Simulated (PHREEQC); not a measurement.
Synthetic water in mg/kgw, 25 °C, pH 7.49:

```tsv
constituent	mg/kgw
Na	2340
K	898
Ca	423
Mg	43.8
Cl	4180
S(6) as SO4	1730
Alkalinity as HCO3	9.2
Ba	2.75
```

Valence states are taken as typed.

The numbers come from PHREEQC with the Pitzer model, pitzer.dat.

Precipitation was switched off in this run.

Task: Order these C species by the share of C that they hold, largest first: CO3-2, HCO3-, CO2.

Result: HCO3- (94 %), CO2 (5.2 %), CO3-2 (0.44 %)

The pH is 7.49 and the ionic strength 0.182 mol/kgw. The solution is supersaturated, for example in Barite, so a real one may precipitate; this is no full list. Species that the database lacks are ignored.
